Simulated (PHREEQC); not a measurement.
30 mol of Sylvite (KCl) is brought to equilibrium with 1 kg of water, at several temperatures. No CO2 enters from the air. Only these solids could form: Sylvite.

Computed with PHREEQC (Pitzer model, pitzer.dat).

```json
[
 {"T (°C)": "0", "dissolved K (mol/kgw)": "3.59", "dissolved Cl (mol/kgw)": "3.59"},
 {"T (°C)": "10", "dissolved K (mol/kgw)": "4.11", "dissolved Cl (mol/kgw)": "4.11"},
 {"T (°C)": "20", "dissolved K (mol/kgw)": "4.57", "dissolved Cl (mol/kgw)": "4.57"},
 {"T (°C)": "30", "dissolved K (mol/kgw)": "5.00", "dissolved Cl (mol/kgw)": "5.00"},
 {"T (°C)": "40", "dissolved K (mol/kgw)": "5.39", "dissolved Cl (mol/kgw)": "5.39"},
 {"T (°C)": "50", "dissolved K (mol/kgw)": "5.76", "dissolved Cl (mol/kgw)": "5.76"},
 {"T (°C)": "60", "dissolved K (mol/kgw)": "6.12", "dissolved Cl (mol/kgw)": "6.12"},
 {"T (°C)": "70", "dissolved K (mol/kgw)": "6.46", "dissolved Cl (mol/kgw)": "6.46"},
 {"T (°C)": "80", "dissolved K (mol/kgw)": "6.79", "dissolved Cl (mol/kgw)": "6.79"},
 {"T (°C)": "90", "dissolved K (mol/kgw)": "7.12", "dissolved Cl (mol/kgw)": "7.12"},
 {"T (°C)": "100", "dissolved K (mol/kgw)": "7.44", "dissolved Cl (mol/kgw)": "7.44"}
]
```

Constants without temperature data keep their 25 °C values here.
